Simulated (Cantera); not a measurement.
## Equilibrium for silicon carbide growth: CH₃SiH₃ + C₂H₂ + H₂

A closed system holds: 1 mol CH₃SiH₃, a varied amount of C₂H₂, 25 mol H₂, held at 0.130 bar.

Method: chemical equilibrium by Gibbs-energy minimisation in Cantera with the NASA 1993 tables (ideal gas, pure condensed phases). Candidate condensed phases: C, C₆H₆, C₇H₈, C₈H₁₈, Si, SiC; 87 gas species. The feed counts by its element totals alone. Rates play no part.

Question: Map the stable condensed phases over T = 923, 1023, 1123, 1223, 1323, 1423, 1523, 1623, 1723, 1823, 1923 K and n(C₂H₂) in mol = 0.02, 0.023, 0.026, 0.031, 0.036, 0.041, 0.048, 0.056, 0.065, 0.075, 0.087, 0.1.

Answer: 
```
T in K \ n(C₂H₂) in mol
          0.02 0.023 0.026 0.031 0.036 0.041 0.048 0.056 0.065 0.075 0.087   0.1
   1923      A     A     A     A     A     A     A     A     A     A     A     A
   1823      A     A     A     A     A     A     A     A     A     A     A     A
   1723      A     A     A     A     A     A     A     A     A     A     A     A
   1623      A     A     A     A     A     A     A     A     A     A     A     A
   1523      A     A     A     A     A     A     A     A     A     A     A     A
   1423      A     A     A     A     A     A     A     A     A     A     A     A
   1323      A     A     A     A     A     A     A     A     A     A     A     A
   1223      B     B     A     A     A     A     A     A     A     A     A     A
   1123      B     B     B     B     B     B     B     A     A     A     A     A
   1023      B     B     B     B     B     B     B     B     B     B     B     B
    923      B     B     B     B     B     B     B     B     B     B     B     B
```
A: C + SiC; B: SiC.
